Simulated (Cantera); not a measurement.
Standard-state values (1 bar) from the NASA 1993 polynomials, evaluated with Cantera. Values are per mole of reaction as written; species without (g) are pure solids or liquids, kept so even where they would boil at 1 bar.

2 NO2(g) + 6 Li(g) → 3 Li2O + N2O(g)

```tsv
T (K)	ΔH° (kJ)	ΔS° (J/K)	ΔG° (kJ)	log10 K
900	___	___	___	___
950	___	___	___	___
1000	-2701.3	-923.6	-1777.6	92.85
1050	-2696.0	-919.7	-1730.3	86.08
1100	___	___	___	___
```

Question: Fill in the missing entries.

Answer: 
- 900, ΔH° (kJ): -2709.2
- 900, ΔS° (J/K): -932.0
- 900, ΔG° (kJ): -1870.4
- 900, log10 K: 108.55
- 950, ΔH° (kJ): -2705.3
- 950, ΔS° (J/K): -927.8
- 950, ΔG° (kJ): -1823.9
- 950, log10 K: 100.28
- 1100, ΔH° (kJ): -2691.6
- 1100, ΔS° (J/K): -915.6
- 1100, ΔG° (kJ): -1684.4
- 1100, log10 K: 79.98
